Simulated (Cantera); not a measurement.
Input (Python, Cantera) and output of one run.

```python
import numpy as np
import cantera as ct

gas_names = """
    O2 H2O
""".split()
cond_names = """
    Ba(L) BaO(s) BaO2H2(L)
""".split()


# ... load() reads the species with a 1 bar reference pressure and builds the phases ...
species = {s.name: s for s in load("nasa_gas.yaml", gas_names) + load("nasa_condensed.yaml", cond_names)}
T = 1775
g = {n: (s.thermo.h(T) - T * s.thermo.s(T)) / (ct.gas_constant * T * np.log(10)) for n, s in species.items()}
valid = cond_names  # the entries whose range holds T


def stable(la, lb):
    # potentials (over RT ln 10) of the two non-metals from log10 p(O2) and log10 p(H2O) in bar
    mu = {}
    mu["O"] = (g["O2"] + la) / 2
    mu["H"] = (g["H2O"] + lb - 1 * mu["O"]) / 2
    cost = {}
    for n in valid:
        c = species[n].composition
        cost[n] = (g[n] - sum(c.get(e, 0) * m for e, m in mu.items())) / c["Ba"]
    return min(cost, key=cost.get)


results = []
for lb in [1, 0.3, -0.4, -1.1, -1.9, -2.6, -3.3, -4, -4.7, -5.4, -6.1, -6.9, -7.6, -8.3, -9]:
    row = [stable(la, lb) for la in [-10, -9.2, -8.5, -7.7, -6.9, -6.2, -5.4, -4.6, -3.8, -3.1, -2.3, -1.5, -0.8, 0]]
    results.append(row)
    print(f"{lb:6.1f}  " + " ".join(f"{valid.index(n):x}" for n in row))
print("key: " + ", ".join(f"{i:x} {n}" for i, n in enumerate(valid)))
```

Output:

```
   1.0  2 2 2 2 2 2 2 2 2 2 2 2 2 2
   0.3  1 1 1 1 1 1 1 1 1 1 1 1 1 1
  -0.4  1 1 1 1 1 1 1 1 1 1 1 1 1 1
  -1.1  1 1 1 1 1 1 1 1 1 1 1 1 1 1
  -1.9  1 1 1 1 1 1 1 1 1 1 1 1 1 1
  -2.6  1 1 1 1 1 1 1 1 1 1 1 1 1 1
  -3.3  1 1 1 1 1 1 1 1 1 1 1 1 1 1
  -4.0  1 1 1 1 1 1 1 1 1 1 1 1 1 1
  -4.7  1 1 1 1 1 1 1 1 1 1 1 1 1 1
  -5.4  1 1 1 1 1 1 1 1 1 1 1 1 1 1
  -6.1  1 1 1 1 1 1 1 1 1 1 1 1 1 1
  -6.9  1 1 1 1 1 1 1 1 1 1 1 1 1 1
  -7.6  1 1 1 1 1 1 1 1 1 1 1 1 1 1
  -8.3  1 1 1 1 1 1 1 1 1 1 1 1 1 1
  -9.0  1 1 1 1 1 1 1 1 1 1 1 1 1 1
key: 0 Ba(L), 1 BaO(s), 2 BaO2H2(L)
```

Source: NASA polynomial tables (part measured, part estimated), evaluated in Cantera. Not in the tables: the peroxide. Part of the grid cannot be reached: there another gas would pass 10 bar, or a non-metal would condense.
